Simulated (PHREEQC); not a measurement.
Dissolve 3.74 mmol/kgw NaH2PO4, 0.037 mmol/kgw K2HPO4 and 0.15 mmol/kgw ZnSO4 at 25 °C. Closed to the air; pH follows from the charge balance.

Computed with PHREEQC (ion-association model, wateq4f.dat).

Q: Give the saturation index SI = log(IAP/K) of Goslarite (ZnSO4:7H2O), Zn3(PO4)2:4w (Zn3(PO4)2:4H2O), Zn(OH)2-e (Zn(OH)2), Zn(OH)2-a (Zn(OH)2), Zincite(c) (ZnO), before anything precipitates. Which could form?

A: Goslarite -5.95; Zn3(PO4)2:4w -3.00; Zn(OH)2-e -5.03; Zn(OH)2-a -5.98; Zincite(c) -4.67. All of them are undersaturated. (pH 5.21.)

H3PO4, which wateq4f.dat lacks, is added to it with the constant of phreeqc.dat. The database has no phosphate complexes of Zn.
